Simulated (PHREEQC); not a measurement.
Buffer (model solution)

Make-up at 25 °C: 0.12 mol/kgw H3PO4, 0.02 mol/kgw Na2CO3 and 0.003 mol/kgw KCl. Closed to the air; pH follows from the charge balance.

All values are PHREEQC results (ion-association model, phreeqc.dat), not measurements.

No solid was allowed to form.

Question: Estimate the pH, ionic strength.

Answer: pH 1.97; ionic strength 0.0556 mol/kgw.

Question: In which forms is P present?

Answer: H3PO4 56 %, H2PO4- 44 % of the P.
